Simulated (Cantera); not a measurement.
A closed system holds: 1 mol CHF3, 0.49 mol CH4, at 2123 K and 25.0 Pa.

Cantera equilibrium calculation (NASA polynomials, part measured and part estimated; ideal gas, pure solids and liquids). Candidate condensed phases: C, C6H6, C7H8, C8H18; 95 gas species. Kinetics and transport are ignored.

Base state: HF 0.982, F 0.0153, H 0.00218, CF2 0.000145, CF 0.000125, H2 9.25e-5 (mole fractions); condensed: C(graphite).

### Question
What changes in the equilibrium state with this change: CH4 from 0.49 to 1.5 mol?

### Answer
```tsv
species	before	after
HF	0.982	0.562
H2	9.25e-5	0.311
H	0.00218	0.127
F	0.0153	0.000150
CF2	0.000145	1.41e-8
C2H2 (acetylene)	1.53e-7	0.000515
CF	0.000125	1.24e-6
C(graphite), mol	1.49	2.49
```

### Question
What changes in the equilibrium state with this change: temperature from 2123 K to 3350 K?

### Answer
```tsv
species	before	after
F	0.0153	0.394
H	0.00218	0.392
C	1.48e-6	0.179
HF	0.982	0.0206
C2	1.65e-7	0.00763
CH	<1e-9	1.14e-5
C3	1.92e-6	0.00315
C2H	1.00e-7	3.27e-5
C(graphite), mol	1.49	0
```
